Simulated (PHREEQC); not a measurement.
Part of a PHREEQC output (ion-association model, wateq4f.dat) (species under 1e-09 mol/kgw left out):

```
Initial solution 1.

-----------------------------Solution composition------------------------------

	Elements           Molality       Moles

	Cl                1.440e-01   1.440e-01
	Cu(2)             7.200e-02   7.200e-02
	Fe(2)             8.300e-02   8.300e-02
	Na                1.218e-02   1.218e-02
	P                 1.200e-02   1.200e-02
	S(6)              8.309e-02   8.309e-02

----------------------------Description of solution----------------------------

                                       pH  =   4.422      Charge balance
                                       pe  =   4.000
                        Activity of water  =   0.994
                 Ionic strength (mol/kgw)  =   3.711e-01
                       Mass of water (kg)  =   1.000e+00
                 Total alkalinity (eq/kg)  =   2.328e-14
                       Temperature (°C)  =   5.00
                  Electrical balance (eq)  =   5.690e-14
 Percent error, 100*(Cat-|An|)/(Cat+|An|)  =   0.00
                               Iterations  =  12
                                  Total H  = 1.110365e+02
                                  Total O  = 5.588659e+01

----------------------------Distribution of species----------------------------

                                               Log       Log       Log    mole V
   Species          Molality    Activity  Molality  Activity     Gamma  cm³/mol

   H+              4.854e-05   3.784e-05    -4.314    -4.422    -0.108      0.00
   H2O             5.551e+01   9.940e-01     1.744    -0.003     0.000     18.02
Cl            1.440e-01
   Cl-             1.394e-01   9.380e-02    -0.856    -1.028    -0.172     (0)
   FeCl+           2.725e-03   1.924e-03    -2.565    -2.716    -0.151     (0)
   CuCl+           1.749e-03   1.188e-03    -2.757    -2.925    -0.168     (0)
   CuCl2           4.358e-05   4.747e-05    -4.361    -4.324     0.037     (0)
   CuCl3-          1.591e-08   1.080e-08    -7.798    -7.966    -0.168     (0)
Cu(2)         7.200e-02
   Cu+2            4.772e-02   1.345e-02    -1.321    -1.871    -0.550     (0)
   CuSO4           2.248e-02   2.448e-02    -1.648    -1.611     0.037     (0)
   CuCl+           1.749e-03   1.188e-03    -2.757    -2.925    -0.168     (0)
   CuCl2           4.358e-05   4.747e-05    -4.361    -4.324     0.037     (0)
   CuOH+           5.199e-06   3.532e-06    -5.284    -5.452    -0.168     (0)
   Cu2(OH)2+2      2.193e-06   6.496e-07    -5.659    -6.187    -0.528     (0)
   Cu(OH)2         1.780e-07   1.938e-07    -6.750    -6.713     0.037     (0)
   CuCl3-          1.591e-08   1.080e-08    -7.798    -7.966    -0.168     (0)
Fe(2)         8.300e-02
   Fe+2            5.274e-02   1.486e-02    -1.278    -1.828    -0.550     (0)
   FeSO4           1.695e-02   1.847e-02    -1.771    -1.734     0.037     (0)
   FeH2PO4+        1.050e-02   7.512e-03    -1.979    -2.124    -0.145     (0)
   FeCl+           2.725e-03   1.924e-03    -2.565    -2.716    -0.151     (0)
   FeHPO4          7.971e-05   8.682e-05    -4.098    -4.061     0.037     (0)
   FeHSO4+         6.193e-06   4.569e-06    -5.208    -5.340    -0.132     (0)
   FeOH+           3.523e-08   2.487e-08    -7.453    -7.604    -0.151     (0)
Na            1.218e-02
   Na+             1.165e-02   8.437e-03    -1.934    -2.074    -0.140     (0)
   NaSO4-          5.335e-04   3.817e-04    -3.273    -3.418    -0.145     (0)
   NaHPO4-         3.375e-08   2.414e-08    -7.472    -7.617    -0.145     (0)
P             1.200e-02
   FeH2PO4+        1.050e-02   7.512e-03    -1.979    -2.124    -0.145     (0)
   H2PO4-          1.410e-03   1.009e-03    -2.851    -2.996    -0.145     (0)
   FeHPO4          7.971e-05   8.682e-05    -4.098    -4.061     0.037     (0)
   HPO4-2          5.909e-06   1.468e-06    -5.229    -5.833    -0.605     (0)
   H3PO4           3.996e-06   4.353e-06    -5.398    -5.361     0.037     (0)
   NaHPO4-         3.375e-08   2.414e-08    -7.472    -7.617    -0.145     (0)
S(6)          8.309e-02
   SO4-2           4.308e-02   1.034e-02    -1.366    -1.985    -0.620     (0)
   CuSO4           2.248e-02   2.448e-02    -1.648    -1.611     0.037     (0)
   FeSO4           1.695e-02   1.847e-02    -1.771    -1.734     0.037     (0)
   NaSO4-          5.335e-04   3.817e-04    -3.273    -3.418    -0.145     (0)
   HSO4-           3.689e-05   2.557e-05    -4.433    -4.592    -0.159     (0)
   FeHSO4+         6.193e-06   4.569e-06    -5.208    -5.340    -0.132     (0)

------------------------------Saturation indices-------------------------------

  Phase               SI** log IAP   log K(278 K,   1 atm)

  Antlerite         1.79     10.08    8.29  Cu3(OH)4SO4
  Atacamite         0.16      8.49    8.33  Cu2(OH)3Cl
  Brochantite       1.71     17.05   15.34  Cu4(OH)6SO4
  Chalcanthite     -1.15     -3.87   -2.72  CuSO4:5H2O
  Cu(OH)2          -2.48      6.97    9.44  Cu(OH)2
  Cu3(PO4)2         3.35    -33.50  -36.85  Cu3(PO4)2
  Cu3(PO4)2:3H2O    1.61    -33.51  -35.12  Cu3(PO4)2:3H2O
  CuOCuSO4        -10.29      3.11   13.40  CuO:CuSO4
  CuSO4            -7.82     -3.86    3.97  CuSO4
  H2(g)           -16.84    -19.90   -3.06  H2
  H2O(g)           -2.07     -0.00    2.06  H2O
  Halite           -4.64     -3.10    1.53  NaCl
  Langite          -1.83     17.04   18.88  Cu4(OH)6SO4:H2O
  Melanothallite   -8.31     -3.93    4.38  CuCl2
  Melanterite      -1.35     -3.83   -2.49  FeSO4:7H2O
  Mirabilite       -4.04     -6.16   -2.11  Na2SO4:10H2O
  O2(g)           -56.79    -59.50   -2.71  O2
  Tenorite         -1.45      6.97    8.42  CuO
  Thenardite       -5.98     -6.13   -0.15  Na2SO4
  Vivianite         2.61    -33.39  -36.00  Fe3(PO4)2:8H2O

**For a gas, SI = log10(fugacity). Fugacity = pressure * phi / 1 atm.
  For ideal gases, phi = 1.
```

What share of the P does its main species hold, and what mean charge does dissolved P carry?

FeH2PO4+ holds 88 % of the P; over all its species the charge per P is 0.76.

This is a speciation only: nothing precipitates in the calculation. Examples of supersaturated solids here: Atacamite. Others may be too. Complexes and solids missing from the database can't appear. H3PO4, which wateq4f.dat lacks, is added to it with the constant of phreeqc.dat. At this temperature some constants are extrapolated from 25 °C, and those without enthalpy data are left unchanged. The database has no phosphate complexes of Cu. Rows of some solids may be left out of the saturation table. The pe isn't typed and stays at its default of 4, so the indices of metals, sulfur and redox gases mean little. Solids whose constants lack an enthalpy keep their 25 °C log K in the table.
